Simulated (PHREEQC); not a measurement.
Consider water at 25 °C with 0.0091 mol/kgw HF, 0.1 mol/kgw (CH3)4NF and 0.3 mol/kgw H3PO4. Closed to the air; pH follows from the charge balance.

The numbers come from PHREEQC with the ion-association model, phreeqc.dat.

This is a speciation only: nothing precipitates in the calculation.

Q: Order these F species by the share of F that they hold, largest first: HF, HF2-, F-.

A: HF (91 %), F- (5.4 %), HF2- (4.1 %)

The pH is 1.81 and the ionic strength 0.119 mol/kgw. Species that the database lacks are ignored. (CH3)4N+ isn't in the database: it is added as a free cation with an ion size of 4 Å.
